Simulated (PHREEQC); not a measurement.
1.6 g of hydrous ferric oxide (600 m²/g; 0.2 weak and 0.005 strong sites per Fe, Dzombak-Morel constants, diffuse double layer) in 1 kg of water with 0.001 mol/kgw of an inert sodium salt and 0.0024 mol/kgw NaAsO2, at 25 °C; the pH is set by adding NaOH or the inert anion's acid. No oxygen is let in. The system is closed to CO2. No solid was allowed to form.

Base run: PHREEQC, ion-association model, wateq4f.dat. Each further column changes one thing. The table gives surface charge σ (C/m²).

```csv
pH,base,background salt from 0.001 to 0.0001 mol/kgw
4,0.097,0.092
4.5,0.075,0.070
5,0.055,0.051
5.5,0.039,0.035
6,0.026,[?]
6.5,0.016,0.014
7.5,0.005,[?]
8,0.001,0.001
8.5,-0.003,-0.002
9,-0.007,[?]
9.5,-0.013,-0.011
10,-0.021,-0.019
```

What belongs in the gaps?


- 6, background salt from 0.001 to 0.0001 mol/kgw: 0.023
- 7.5, background salt from 0.001 to 0.0001 mol/kgw: 0.004
- 9, background salt from 0.001 to 0.0001 mol/kgw: -0.006
